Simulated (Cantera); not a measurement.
Source: NASA polynomial tables (part measured, part estimated), evaluated in Cantera. Values are per mole of reaction as written; species without (g) are pure solids or liquids, kept so even where they would boil at 1 bar.

Mg(OH)2 ⇌ Mg + 2 H(g) + 2 O(g), with ΔH° = 1859.1 kJ and ΔS° = 521.1 J/K at 300 K.

Task: How far is the shortcut ΔG° ≈ ΔH°(300 K) − T·ΔS°(300 K) from the full temperature-dependent value at 775, 800, 825, 850, 875, 900, 925, 950, 975 K?

Result: 
```
T (K)  shortcut (kJ)  full (kJ)  difference (kJ)  difference in log10 K   condensed phases
-----  -------------  ---------  ---------------  ---------------------  -----------------
775           1455.3     1450.4              4.8                  -0.33  Mg(OH)2(s), Mg(s)
800           1442.2     1437.1              5.2                  -0.34  Mg(OH)2(s), Mg(s)
825           1429.2     1423.7              5.5                  -0.35  Mg(OH)2(s), Mg(s)
850           1416.2     1410.3              5.9                  -0.36  Mg(OH)2(s), Mg(s)
875           1403.2     1396.9              6.2                  -0.37  Mg(OH)2(s), Mg(s)
900           1390.1     1383.5              6.6                  -0.38  Mg(OH)2(s), Mg(s)
925           1377.1     1370.1              7.0                  -0.39  Mg(OH)2(s), Mg(l)
950           1364.1     1356.5              7.6                  -0.42  Mg(OH)2(s), Mg(l)
975           1351.1     1342.9              8.2                  -0.44  Mg(OH)2(s), Mg(l)
```
The shortcut ignores heat capacities and the phase changes listed.
